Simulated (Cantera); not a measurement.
Input (Python, Cantera) and output of one run.

```python
import numpy as np
import cantera as ct

gas_names = """
    CL CL2 N N2 Ti TiCL TiCL2 TiCL3 TiCL4
""".split()
cond_names = """
    Ti(a) Ti(b) Ti(L) TiCL2(s) TiCL3(s) TiCL4(L) TiN(s) TiN(L)
""".split()


def load(file, names, dense=False):
    # The tables refer to 1 bar. Condensed volumes are neglected.
    table = {s.name: s for s in ct.Species.list_from_file(file)}
    out = []
    for n in names:
        d = dict(table[n].input_data)
        d["thermo"] = dict(d["thermo"], **{"reference-pressure": 1e5})
        if dense:
            d["equation-of-state"] = {"model": "constant-volume", "density": "1e6 g/cm^3"}
        out.append(ct.Species.from_dict(d))
    return out


gas = ct.Solution(thermo="ideal-gas", species=load("nasa_gas.yaml", gas_names))
cond = {s.name: ct.Solution(thermo="fixed-stoichiometry", species=[s], name=s.name)
        for s in load("nasa_condensed.yaml", cond_names, dense=True)}
atoms = {
    'TiN': {'Ti': 1, 'N': 1},
    'Cl2': {'CL': 2},
}
top_T = {'TiCL2(s)': 1300, 'TiCL3(s)': 1000}  # K; cautious upper limits of use, not melting points


def equilibrate(T, P, feed):
    n = {}
    for name, mol in feed.items():
        for a, k in atoms[name].items():
            n[a] = n.get(a, 0.0) + k * mol
    gas.TPX = T, P, n
    mass = sum(n.values()) * gas.mean_molecular_weight
    gas.equilibrate("TP")
    valid = [c for c in cond.values() if c.min_temp <= T <= top_T.get(c.name, c.max_temp)]
    mix = ct.Mixture([(gas, mass / gas.mean_molecular_weight)] + [(c, 0.0) for c in valid])
    mix.T, mix.P = T, P
    mix.equilibrate("TP", solver="vcs", rtol=1e-11, max_steps=5000)
    return mix


results = []
T = 1400  # K
P = 8400  # Pa
for m in [0.94, 2.2, 3.4, 4.6, 5.8, 7, 8.3, 9.5, 11, 12, 13, 14]:
    feed = {'TiN': 1, 'Cl2': m}  # mol
    mix = equilibrate(T, P, feed)
    results.append((T, P, feed, dict(zip(mix.species_names, mix.species_moles))))

top = {s: max(r[3][s] / sum(r[3][g] for g in gas_names) for r in results) for s in gas_names}
cols = sorted((s for s in top if top[s] > 0.001), key=lambda s: -top[s])[:7]
seen = [c for c in cond_names if any(r[3].get(c, 0) > 1e-12 for r in results)]
print("log10 of partial pressures in bar; condensed amounts in mol")
print(f"{'n(Cl2)':>10s}" + "".join(f"{s[:9]:>10s}" for s in cols + seen))
for T, P, feed, n in results:
    ng = sum(n[g] for g in gas_names)
    print(f"{feed['Cl2']:10.4g}" + "".join(f"{np.log10(max(n[s] / ng * P / 1e5, 1e-99)):10.3f}" for s in cols)
          + "".join(f"{n.get(c, 0):10.4g}" for c in seen))
```

Result:

```
log10 of partial pressures in bar; condensed amounts in mol
    n(Cl2)       CL2     TiCL4        N2     TiCL3        CL    TiN(s)
      0.94    -8.327    -1.373    -1.553    -1.866    -5.710    0.4995
       2.2    -2.074    -1.313    -1.614    -4.932    -2.583         0
       3.4    -1.437    -1.552    -1.853    -5.490    -2.265         0
       4.6    -1.317    -1.705    -2.006    -5.703    -2.205         0
       5.8    -1.263    -1.818    -2.119    -5.842    -2.178         0
         7    -1.233    -1.907    -2.208    -5.947    -2.163         0
       8.3    -1.211    -1.986    -2.287    -6.037    -2.152         0
       9.5    -1.198    -2.049    -2.350    -6.106    -2.145         0
        11    -1.185    -2.116    -2.417    -6.180    -2.139         0
        12    -1.179    -2.156    -2.457    -6.223    -2.136         0
        13    -1.174    -2.192    -2.493    -6.262    -2.133         0
        14    -1.170    -2.226    -2.527    -6.297    -2.131         0
```

Cantera equilibrium calculation (NASA polynomials, part measured and part estimated; ideal gas, pure solids and liquids). The tables' values for TiCl2 are old estimates; treat these amounts as uncertain. TiN: taken at fixed stoichiometry.
